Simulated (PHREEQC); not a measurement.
Synthetic water in mg/kgw, 25 °C, pH 8.08, pe 8.9: Na 5510; K 567; Ca 652; Mg 1250; Cl 13300; S(6) as SO4 27.9; Alkalinity as HCO3 5.79; Ba 2.75; O(0) (dissolved oxygen) 8.32; Br 311.

Valence states are taken as typed.

The numbers come from PHREEQC with the ion-association model, wateq4f.dat.

This is a speciation only: nothing precipitates in the calculation.

Problem. What activity of water, charge-balance error does the model give?

Solution. activity of water 0.988; charge-balance error 1.3 %.

Problem. In which forms is S present?

Solution. SO4-2 47 %, MgSO4 32 %, NaSO4- 12 %, CaSO4 7.7 %, KSO4- 1.0 % of the S.

Examples of supersaturated solids here: Barite. Others may be too.
